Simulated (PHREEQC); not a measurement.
Part of a PHREEQC output (ion-association model, wateq4f.dat) (species under 1e-09 mol/kgw left out):

```
Initial solution 1.

-----------------------------Solution composition------------------------------

	Elements           Molality       Moles

	Cu(2)             1.000e-02   1.000e-02
	Na                4.200e-03   4.200e-03
	S(6)              7.810e-02   7.810e-02

----------------------------Description of solution----------------------------

                                       pH  =   1.201      Charge balance
                                       pe  =   4.000
                        Activity of water  =   0.997
                 Ionic strength (mol/kgw)  =   1.204e-01
                       Mass of water (kg)  =   1.000e+00
                 Total alkalinity (eq/kg)  =  -1.320e-01
                       Temperature (°C)  =  25.00
                  Electrical balance (eq)  =  -1.420e-11
 Percent error, 100*(Cat-|An|)/(Cat+|An|)  =  -0.00
                               Iterations  =   8
                                  Total H  = 1.111444e+02
                                  Total O  = 5.581862e+01

----------------------------Distribution of species----------------------------

                                               Log       Log       Log    mole V
   Species          Molality    Activity  Molality  Activity     Gamma  cm³/mol

   H+              7.703e-02   6.299e-02    -1.113    -1.201    -0.087      0.00
   H2O             5.551e+01   9.972e-01     1.744    -0.001     0.000     18.07
Cu(2)         1.000e-02
   Cu+2            6.591e-03   2.503e-03    -2.181    -2.601    -0.420     (0)
   CuSO4           3.409e-03   3.504e-03    -2.467    -2.455     0.012     (0)
Na            4.200e-03
   Na+             4.061e-03   3.134e-03    -2.391    -2.504    -0.113     (0)
   NaSO4-          1.386e-04   1.077e-04    -3.858    -3.968    -0.110     (0)
S(6)          7.810e-02
   HSO4-           5.497e-02   4.199e-02    -1.260    -1.377    -0.117     (0)
   SO4-2           1.958e-02   6.856e-03    -1.708    -2.164    -0.456     (0)
   CuSO4           3.409e-03   3.504e-03    -2.467    -2.455     0.012     (0)
   NaSO4-          1.386e-04   1.077e-04    -3.858    -3.968    -0.110     (0)

------------------------------Saturation indices-------------------------------

  Phase               SI** log IAP   log K(298 K,   1 atm)

  Antlerite       -13.46     -5.17    8.29  Cu3(OH)4SO4
  Brochantite     -20.71     -5.37   15.34  Cu4(OH)6SO4
  Chalcanthite     -2.13     -4.77   -2.64  CuSO4:5H2O
  Cu(OH)2          -8.84     -0.20    8.64  Cu(OH)2
  CuOCuSO4        -16.50     -4.97   11.53  CuO:CuSO4
  CuSO4            -7.78     -4.77    3.01  CuSO4
  H2(g)           -10.40    -13.55   -3.15  H2
  H2O(g)           -1.51     -0.00    1.51  H2O
  Langite         -22.16     -5.37   16.79  Cu4(OH)6SO4:H2O
  Mirabilite       -6.07     -7.18   -1.11  Na2SO4:10H2O
  O2(g)           -62.39    -65.28   -2.89  O2
  Tenorite         -7.82     -0.20    7.62  CuO
  Thenardite       -6.99     -7.17   -0.18  Na2SO4

**For a gas, SI = log10(fugacity). Fugacity = pressure * phi / 1 atm.
  For ideal gases, phi = 1.
```

Question: What share of the Cu does its main species hold, and what mean charge does dissolved Cu carry?

Answer: Cu+2 holds 66 % of the Cu; over all its species the charge per Cu is 1.32.

No solid was allowed to form. Rows of some solids may be left out of the saturation table. The pe isn't typed and stays at its default of 4, so the indices of metals, sulfur and redox gases mean little.
